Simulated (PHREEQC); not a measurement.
0.02 mol of Pyrite (FeS2) reacts with 1 kg of water holding 0.0003 mol NaHCO3 at 25 °C by the database's rate law, with log area 1.8 (m² per mol), exponents 0.67, 0.5 (O2) and -0.11 (H+). Oxygen is held at 0.21 atm. The system is closed to CO2. No other solid was allowed to form.

All values are PHREEQC results (ion-association model, phreeqc.dat), not measurements.

```json
[
 {"time (s)": "3000", "pH": "7.69", "dissolved Fe (mol/kgw)": "2.96e-6", "dissolved S (mol/kgw)": "5.93e-6"},
 {"time (s)": "4750", "pH": "7.53", "dissolved Fe (mol/kgw)": "4.56e-6", "dissolved S (mol/kgw)": "9.12e-6"},
 {"time (s)": "7540", "pH": "7.35", "dissolved Fe (mol/kgw)": "7.00e-6", "dissolved S (mol/kgw)": "1.40e-5"},
 {"time (s)": "11900", "pH": "7.17", "dissolved Fe (mol/kgw)": "1.06e-5", "dissolved S (mol/kgw)": "2.13e-5"},
 {"time (s)": "18900", "pH": "6.97", "dissolved Fe (mol/kgw)": "1.62e-5", "dissolved S (mol/kgw)": "3.24e-5"},
 {"time (s)": "30000", "pH": "6.75", "dissolved Fe (mol/kgw)": "2.46e-5", "dissolved S (mol/kgw)": "4.92e-5"},
 {"time (s)": "47500", "pH": "6.51", "dissolved Fe (mol/kgw)": "3.70e-5", "dissolved S (mol/kgw)": "7.41e-5"},
 {"time (s)": "75400", "pH": "6.20", "dissolved Fe (mol/kgw)": "5.55e-5", "dissolved S (mol/kgw)": "0.000111"},
 {"time (s)": "119000", "pH": "5.68", "dissolved Fe (mol/kgw)": "8.16e-5", "dissolved S (mol/kgw)": "0.000163"},
 {"time (s)": "189000", "pH": "4.46", "dissolved Fe (mol/kgw)": "0.000115", "dissolved S (mol/kgw)": "0.000230"},
 {"time (s)": "300000", "pH": "3.94", "dissolved Fe (mol/kgw)": "0.000157", "dissolved S (mol/kgw)": "0.000314"},
 {"time (s)": "475000", "pH": "3.66", "dissolved Fe (mol/kgw)": "0.000217", "dissolved S (mol/kgw)": "0.000434"},
 {"time (s)": "754000", "pH": "3.45", "dissolved Fe (mol/kgw)": "0.000307", "dissolved S (mol/kgw)": "0.000614"},
 {"time (s)": "1190000", "pH": "3.29", "dissolved Fe (mol/kgw)": "0.000441", "dissolved S (mol/kgw)": "0.000881"},
 {"time (s)": "1890000", "pH": "3.14", "dissolved Fe (mol/kgw)": "0.000646", "dissolved S (mol/kgw)": "0.00129"},
 {"time (s)": "3000000", "pH": "3.00", "dissolved Fe (mol/kgw)": "0.000956", "dissolved S (mol/kgw)": "0.00191"}
]
```

Along this series the solution becomes supersaturated in solids that the run did not let form, among them Fe(OH)3(a). Species that the database lacks are ignored.
